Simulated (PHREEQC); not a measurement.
Part of a PHREEQC output (ion-association model, wateq4f.dat) (species under 1e-09 mol/kgw left out):

```
Initial solution 1.

-----------------------------Solution composition------------------------------

	Elements           Molality       Moles

	Ca                8.558e-04   8.558e-04
	Cl                1.140e-03   1.140e-03
	K                 3.913e-05   3.913e-05
	Mg                2.653e-04   2.653e-04
	Na                4.158e-03   4.158e-03
	O(0)              4.188e-05   4.188e-05
	S(6)              2.946e-03   2.946e-03

----------------------------Description of solution----------------------------

                                       pH  =   3.590
                                       pe  =   9.100
                        Activity of water  =   1.000
                 Ionic strength (mol/kgw)  =   9.184e-03
                       Mass of water (kg)  =   1.000e+00
                 Total alkalinity (eq/kg)  =  -5.149e-04
                       Temperature (°C)  =  90.00
                  Electrical balance (eq)  =  -7.691e-05
 Percent error, 100*(Cat-|An|)/(Cat+|An|)  =  -0.64
                               Iterations  =   4
                                  Total H  = 1.110129e+02
                                  Total O  = 5.551804e+01

---------------------------------Redox couples---------------------------------

	Redox couple             pe  Eh (volts)

	O(-2)/O(0)          12.3395      0.8891

----------------------------Distribution of species----------------------------

                                               Log       Log       Log    mole V
   Species          Molality    Activity  Molality  Activity     Gamma  cm³/mol

   H+              2.840e-04   2.570e-04    -3.547    -3.590    -0.043      0.00
   OH-             1.621e-09   1.444e-09    -8.790    -8.840    -0.050     (0)
   H2O             5.551e+01   9.998e-01     1.744    -0.000     0.000     18.66
Ca            8.558e-04
   Ca+2            6.492e-04   4.179e-04    -3.188    -3.379    -0.191     (0)
   CaSO4           2.054e-04   2.058e-04    -3.687    -3.687     0.001     (0)
   CaHSO4+         1.156e-06   1.031e-06    -5.937    -5.987    -0.050     (0)
Cl            1.140e-03
   Cl-             1.140e-03   1.015e-03    -2.943    -2.993    -0.050     (0)
K             3.913e-05
   K+              3.812e-05   3.396e-05    -4.419    -4.469    -0.050     (0)
   KSO4-           1.013e-06   9.078e-07    -5.994    -6.042    -0.048     (0)
Mg            2.653e-04
   Mg+2            1.397e-04   9.056e-05    -3.855    -4.043    -0.188     (0)
   MgSO4           1.256e-04   1.258e-04    -3.901    -3.900     0.001     (0)
Na            4.158e-03
   Na+             4.115e-03   3.677e-03    -2.386    -2.435    -0.049     (0)
   NaSO4-          4.326e-05   3.876e-05    -4.364    -4.412    -0.048     (0)
O(0)          4.188e-05
   O2              2.094e-05   2.098e-05    -4.679    -4.678     0.001     (0)
S(6)          2.946e-03
   SO4-2           2.340e-03   1.500e-03    -2.631    -2.824    -0.193     (0)
   HSO4-           2.297e-04   2.052e-04    -3.639    -3.688    -0.049     (0)
   CaSO4           2.054e-04   2.058e-04    -3.687    -3.687     0.001     (0)
   MgSO4           1.256e-04   1.258e-04    -3.901    -3.900     0.001     (0)
   NaSO4-          4.326e-05   3.876e-05    -4.364    -4.412    -0.048     (0)
   CaHSO4+         1.156e-06   1.031e-06    -5.937    -5.987    -0.050     (0)
   KSO4-           1.013e-06   9.078e-07    -5.994    -6.042    -0.048     (0)

------------------------------Saturation indices-------------------------------

  Phase               SI** log IAP   log K(363 K,   1 atm)

  Brucite         -10.15      3.14   13.28  Mg(OH)2
  Epsomite         -5.10     -6.87   -1.77  MgSO4:7H2O
  Gypsum           -1.41     -6.20   -4.79  CaSO4:2H2O
  H2(g)           -25.38    -28.76   -3.38  H2
  H2O(g)           -0.13     -0.00    0.13  H2O
  Halite           -7.13     -5.43    1.70  NaCl
  Mirabilite       -9.07     -7.69    1.38  Na2SO4:10H2O
  O2(g)            -1.56     -4.68   -3.11  O2
  Portlandite     -14.93      3.80   18.73  Ca(OH)2
  Thenardite       -7.44     -7.69   -0.25  Na2SO4

**For a gas, SI = log10(fugacity). Fugacity = pressure * phi / 1 atm.
  For ideal gases, phi = 1.
```

What share of the K does its main species hold, and what mean charge does dissolved K carry?

K+ holds 97 % of the K; over all its species the charge per K is 0.95.

This is a speciation only: nothing precipitates in the calculation. Species that the database lacks are ignored. At this temperature some constants are extrapolated from 25 °C, and those without enthalpy data are left unchanged. Rows of some solids may be left out of the saturation table. Solids whose constants lack an enthalpy keep their 25 °C log K in the table.
